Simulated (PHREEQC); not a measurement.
Consider water at 20 °C with 63 mmol/kgw HF, 0.32 mmol/kgw H2SiF6, 11 mmol/kgw H3BO3 and 0.55 mmol/kgw HNO3. Closed to the air; pH follows from the charge balance.

The numbers come from PHREEQC with the ion-association model, wateq4f.dat.

Problem. Give the saturation index SI = log(IAP/K) of Quartz (SiO2), SiO2(a) (SiO2), before anything precipitates. Which could form?

Solution. Quartz -4.33; SiO2(a) -5.64. All of them are undersaturated. (pH 1.92.)

SiF6-2 is the database's only silicon fluoride. Real BF4- forms and hydrolyses slowly; the run takes it at equilibrium.
